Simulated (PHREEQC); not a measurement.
PHREEQC input (ion-association model, wateq4f.dat):

```
SOLUTION 1
  temp 88
  units mol/kgw
  pH 7 charge
  Cl 0.253033
  Cu(2) 0.12
  K 3.3e-05
END
```

Output (species under 1e-12 mol/kgw left out):

```
Initial solution 1.

-----------------------------Solution composition------------------------------

	Elements           Molality       Moles

	Cl                2.530e-01   2.530e-01
	Cu(2)             1.200e-01   1.200e-01
	K                 3.300e-05   3.300e-05

----------------------------Description of solution----------------------------

                                       pH  =   1.998      Charge balance
                                       pe  =   4.000
                        Activity of water  =   0.995
                 Ionic strength (mol/kgw)  =   2.156e-01
                       Mass of water (kg)  =   1.000e+00
                 Total alkalinity (eq/kg)  =  -1.300e-02
                       Temperature (°C)  =  88.00
                  Electrical balance (eq)  =   3.996e-12
 Percent error, 100*(Cat-|An|)/(Cat+|An|)  =   0.00
                               Iterations  =   9
                                  Total H  = 1.110254e+02
                                  Total O  = 5.550622e+01

----------------------------Distribution of species----------------------------

                                               Log       Log       Log    mole V
   Species          Molality    Activity  Molality  Activity     Gamma  cm³/mol

   H+              1.300e-02   1.005e-02    -1.886    -1.998    -0.112      0.00
   OH-             5.063e-11   3.390e-11   -10.296   -10.470    -0.174     (0)
   H2O             5.551e+01   9.948e-01     1.744    -0.002     0.000     18.64
Cl            2.530e-01
   Cl-             1.718e-01   1.159e-01    -0.765    -0.936    -0.171     (0)
   CuCl+           7.112e-02   4.855e-02    -1.148    -1.314    -0.166     (0)
   CuCl2           5.046e-03   5.303e-03    -2.297    -2.275     0.022     (0)
   CuCl3-          8.027e-06   5.480e-06    -5.095    -5.261    -0.166     (0)
   CuCl4-2         4.270e-08   1.061e-08    -7.370    -7.974    -0.605     (0)
Cu(2)         1.200e-01
   CuCl+           7.112e-02   4.855e-02    -1.148    -1.314    -0.166     (0)
   Cu+2            4.383e-02   1.219e-02    -1.358    -1.914    -0.556     (0)
   CuCl2           5.046e-03   5.303e-03    -2.297    -2.275     0.022     (0)
   CuCl3-          8.027e-06   5.480e-06    -5.095    -5.261    -0.166     (0)
   Cu2(OH)2+2      4.315e-08   1.114e-08    -7.365    -7.953    -0.588     (0)
   CuCl4-2         4.270e-08   1.061e-08    -7.370    -7.974    -0.605     (0)
   CuOH+           1.768e-08   1.207e-08    -7.753    -7.918    -0.166     (0)
   Cu(OH)2         2.375e-12   2.496e-12   -11.624   -11.603     0.022     (0)
K             3.300e-05
   K+              3.300e-05   2.226e-05    -4.481    -4.652    -0.171     (0)

------------------------------Saturation indices-------------------------------

  Phase               SI** log IAP   log K(361 K,   1 atm)

  Atacamite        -3.73      1.22    4.95  Cu2(OH)3Cl
  Cu(OH)2          -4.61      2.08    6.69  Cu(OH)2
  H2(g)           -12.00    -15.37   -3.37  H2
  H2O(g)           -0.17     -0.00    0.16  H2O
  Melanothallite   -5.94     -3.79    2.15  CuCl2
  O2(g)           -41.75    -44.86   -3.11  O2
  Tenorite         -3.59      2.08    5.67  CuO

**For a gas, SI = log10(fugacity). Fugacity = pressure * phi / 1 atm.
  For ideal gases, phi = 1.
```

This is a speciation only: nothing precipitates in the calculation. At this temperature some constants are extrapolated from 25 °C, and those without enthalpy data are left unchanged. Rows of some solids may be left out of the saturation table. The pe isn't typed and stays at its default of 4, so the indices of metals, sulfur and redox gases mean little. Solids whose constants lack an enthalpy keep their 25 °C log K in the table.
